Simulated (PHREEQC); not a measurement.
NaOH is added in steps, without added water, to 1 kg of water holding 0.022 mol H3AsO4, 0.00035 mol NaHCO3 and 0.086 mol CuSO4, at 25 °C. O2 is buffered at 0.21 atm. CO2 from the air is kept out. The run lets Cu(OH)2, Malachite, Brochantite, Antlerite, Cu3(AsO4)2:6w, Mirabilite, Chalcanthite, Nahcolite, Natron precipitate or redissolve, and no other solid.

Base run: PHREEQC, ion-association model, wateq4f.dat. Each further column changes one thing. The table gives pH.

```csv
NaOH added (mol),base,diluted 100-fold with water,diluted 10-fold with water,diluted 2-fold with water,no solid may form
0,2.34,3.73,2.92,2.49,2.34
0.0375,3.10,12.46,12.05,4.30,5.75
0.0675,4.08,12.71,12.53,5.46,6.21
0.105,4.34,12.89,12.79,8.65,6.80
0.135,5.36,12.99,12.91,12.07,7.56
0.1725,8.34,13.09,13.03,12.57,8.28
0.2025,8.72,13.15,13.10,12.76,8.76
0.24,11.59,13.22,13.18,12.91,11.46
```

The database has no arsenate complexes of Cu. The database's constant for dissolved Cu(OH)2 is higher than later reviews accept. In at least one series the solution becomes supersaturated in solids that the run did not let form, among them Cu(OH)2, Malachite, Brochantite, Antlerite, Cu3(AsO4)2:6w.
